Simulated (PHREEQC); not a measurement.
Part of a PHREEQC output (Pitzer model, pitzer.dat) (species under 1e-09 mol/kgw left out):

```
Initial solution 1.

-----------------------------Solution composition------------------------------

	Elements           Molality       Moles

	C(4)              1.559e-05   1.559e-05  Equilibrium with CO2(g)
	Cl                6.200e-03   6.200e-03
	Fe                8.100e-04   8.100e-04
	Mg                2.700e-04   2.700e-04
	S(6)              1.080e-03   1.080e-03

----------------------------Description of solution----------------------------

                                       pH  =   2.269      Charge balance
                                       pe  =   4.000
    Specific Conductance (µS/cm,  20°C)  = 2316
                        Density (g/cm³)  =   0.99848
                               Volume (L)  =   1.00191
                        Activity of water  =   1.000
                 Ionic strength (mol/kgw)  =   1.002e-02
                       Mass of water (kg)  =   1.000e+00
                 Total alkalinity (eq/kg)  =  -6.200e-03
                       Total CO2 (mol/kg)  =   1.559e-05
                       Temperature (°C)  =  20.00
                  Electrical balance (eq)  =  -3.453e-14
 Percent error, 100*(Cat-|An|)/(Cat+|An|)  =  -0.00
                               Iterations  =  23
                         Gamma iterations  =   3
                      Osmotic coefficient  =   0.95329
                         Density of water  =   0.99820
                                  Total H  = 1.110186e+02
                                  Total O  = 5.551057e+01

----------------------------Distribution of species----------------------------

                                                    MacInnes  MacInnes
                                MacInnes       Log       Log       Log    mole V
   Species          Molality    Activity  Molality  Activity     Gamma  cm³/mol

   H+              5.948e-03   5.383e-03    -2.226    -2.269    -0.043      0.00
   H2O             5.551e+01   9.998e-01     1.744    -0.000     0.000     18.05
C(4)          1.559e-05
   CO2             1.559e-05   1.559e-05    -4.807    -4.807     0.000     34.19
   HCO3-           1.377e-09   1.231e-09    -8.861    -8.910    -0.048     24.41
Cl            6.200e-03
   Cl-             6.200e-03   5.590e-03    -2.208    -2.253    -0.045     17.97
Fe            8.100e-04
   Fe+2            8.100e-04   5.224e-04    -3.092    -3.282    -0.190    -22.27
Mg            2.700e-04
   Mg+2            2.700e-04   1.760e-04    -3.569    -3.755    -0.186    -21.43
S(6)          1.080e-03
   SO4-2           8.280e-04   5.116e-04    -3.082    -3.291    -0.209     14.02
   HSO4-           2.520e-04   2.286e-04    -3.599    -3.641    -0.042     39.97

------------------------------Saturation indices-------------------------------

  Phase               SI** log IAP   log K(293 K,   1 atm)

  Bischofite      -12.92     -8.26    4.65  MgCl2:6H2O
  Brucite         -16.61    -27.55  -10.94  Mg(OH)2
  CO2(g)           -3.40     -4.81   -1.41  CO2	 Pressure   0.0 atm, phi 1.000
  Epsomite         -5.16     -7.05   -1.89  MgSO4:7H2O
  H2O(g)           -1.63     -0.00    1.63  H2O
  Hexahydrite      -5.49     -7.05   -1.55  MgSO4:6H2O
  Kieserite        -6.86     -7.05   -0.18  MgSO4:H2O
  Leonhardite      -6.16     -7.05   -0.89  MgSO4:4H2O
  Magnesite       -12.97    -20.78   -7.82  MgCO3
  MgCl2_2H2O      -23.24     -8.26   14.98  MgCl2:2H2O
  MgCl2_4H2O      -15.34     -8.26    7.08  MgCl2:4H2O
  Pentahydrite     -5.76     -7.05   -1.28  MgSO4:5H2O

**For a gas, SI = log10(fugacity). Fugacity = pressure * phi / 1 atm.
  For ideal gases, phi = 1.
```

### Question
What share of the S does its main species hold, and what mean charge does dissolved S carry?

### Answer
SO4-2 holds 77 % of the S; over all its species the charge per S is -1.77.

No solid was allowed to form. Species that the database lacks are ignored. Rows of some solids may be left out of the saturation table. The pe isn't typed and stays at its default of 4, so the indices of metals, sulfur and redox gases mean little.
